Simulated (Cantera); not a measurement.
Input: 1 mol SiC, 0.011 mol CO2, 2.1 mol N2, at 3.10 mbar.

Method: chemical equilibrium by Gibbs-energy minimisation in Cantera with the NASA 1993 tables (ideal gas, pure condensed phases). Candidate condensed phases: C, Si, SiC, SiO2, Si2N2O, Si3N4; 34 gas species. N2 is the only nitrogen source here; it is nearly inert below about 1500 K, so the nitride shown seldom forms there in practice. Mutual solubility and eutectic melting of coexisting phases are not modelled. Kinetics and transport are ignored. All values below are at 1473 K.

Base state: N2 0.991, CO 0.00864, SiO 8.35e-5 (mole fractions); condensed: SiC(s) + Si2N2O(s).

Question: What changes in the equilibrium state with this change: CO2 from 0.011 to 0.064 mol?

Answer: 
```tsv
species	before	after
N2	0.991	0.951
CO	0.00864	0.0487
SiO	8.35e-5	0.000153
SiC(s), mol	0.993	0.957
Si2N2O(s), mol	0.00355	0.0211
```
